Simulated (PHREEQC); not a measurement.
0.032 mol of Pyrite (FeS2) reacts with 1 kg of water holding 0.00031 mol/kgw HCl at 25 °C by the database's rate law, with log area 0.9 (m² per mol), exponents 0.67, 0.5 (O2) and -0.11 (H+). Oxygen alone is held at its pressure in air (log pO2 = -0.68). The system is closed to CO2. Nothing may precipitate in this run.

Base run: PHREEQC, ion-association model, phreeqc.dat. Each further column changes one thing. The table gives dissolved Fe (mol/kgw).

```
time (s)     base  surface area ten times larger
--------  -------  -----------------------------
1000      6.53e-8                        6.53e-7
2510      1.64e-7                        1.64e-6
10000     6.53e-7                        6.51e-6
39800     2.60e-6                        2.57e-5
100000    6.51e-6                        6.38e-5
251000    1.63e-5                       0.000156
1000000   6.38e-5                       0.000588
```

In at least one series the solution becomes supersaturated in solids that the run did not let form, among them Hematite.
